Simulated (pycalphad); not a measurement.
Computed with pycalphad from the COST 507 light-alloy database (1999), at 1 atm. The data set is of 1999 and partly superseded. Not assessed as a whole: an extrapolation from subsystems, which can miss ternary compounds. Kinetics are ignored, which matters at the lower temperatures.

Molar enthalpy of Ti-3.467Mn-4.3Fe-2.493Si (wt.%) in equilibrium (SER reference):

| T (°C) | H (kJ/mol) | phases |
|---|---|---|
| 1977 | 74.31 | LIQUID |
| 1877 | 69.76 | LIQUID |
| 1777 | 65.21 | LIQUID |
| 1677 | 60.66 | LIQUID |
| 1577 | 56.11 | LIQUID |
| 1527 | 53.87 | LIQUID |
| 1477 | 51.64 | LIQUID |
| 1377 | 42.54 | LIQUID + BCC_A2 |
| 1277 | 34.91 | BCC_A2 + LIQUID |
| 1227 | 31.24 | BCC_A2 + SI3TI5 |
| 1177 | 29.53 | BCC_A2 + SI3TI5 |
| 1077 | 26.17 | BCC_A2 + SI3TI5 |
| 977 | 22.65 | BCC_A2 + SITI3 |
| 877 | 19.30 | BCC_A2 + SITI3 |
| 777 | 16.06 | BCC_A2 + SITI3 |
| 677 | 12.53 | BCC_A2 + SITI3 + HCP_A3 |
| 577 | 8.18 | BCC_A2 + HCP_A3 + SITI3 |
| 477 | 2.65 | HCP_A3 + SITI3 + LAVES_C14 + FETI |
| 377 | -0.43 | HCP_A3 + SITI3 + LAVES_C14 + FETI |
| 277 | -3.37 | HCP_A3 + SITI3 + LAVES_C14 + FETI |

Cooling from 1477 °C to 1227 °C, across the freezing range, releases 20.4 kJ/mol, or 429 J/g. The slope is 44 J/(mol K) in the liquid and 34 J/(mol K) just below the solidus, where it includes any heat of precipitation. Liquidus 1473 °C, solidus 1236 °C. Changes were sought between steps of 50 K, so a narrower field can be missed.

Database names, with the compositions (at.%) that they take in these runs: SI3TI5: Ti 64 Si 36; SITI3: Ti 75 Si 25; LAVES_C14: Ti 35-42 Mn 28-40 Fe 25-29; FETI: Ti 50 Fe 50. BCC_A2 is bcc; HCP_A3 is hcp.
